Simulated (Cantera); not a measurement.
A perfectly stirred reactor is fed with 3.81 % C2H6, 7.39 % O2, 88.8 % N2, equivalence ratio 1.8, at 0.280 bar; it is adiabatic with a 525 K inlet, and is followed from long to short residence time, starting on the burning branch (τ in s: 0.36, 0.17, 0.084, 0.04, 0.019, 0.0094, 0.0045, 0.0022, 0.001, 0.0005, 0.00024, 0.00012, 5.6e-05).

Model: GRI-Mech 3.0 (53 species, 325 reactions), integrated in Cantera.

**Question.** Predict: blow-out, bracketed by the residence times tried; x(C2H6) at τ = 0.360 s; x(O2) at τ = 0.360 s; x(O) at τ = 0.360 s; x(CO) at τ = 0.360 s; x(CH3) at τ = 0.360 s; x(C2H6) at τ = 4.50 ms; x(O2) at τ = 4.50 ms.

**Answer.** 
- blow-out, bracketed by the residence times tried: burning at 0.360 s, out at 0.170 s
- x(C2H6) at τ = 0.360 s: 0.00146
- x(O2) at τ = 0.360 s: 0.0108
- x(O) at τ = 0.360 s: 3.04e-7
- x(CO) at τ = 0.360 s: 0.0440
- x(CH3) at τ = 0.360 s: 3.77e-5
- x(C2H6) at τ = 4.50 ms: 0.0381
- x(O2) at τ = 4.50 ms: 0.0739
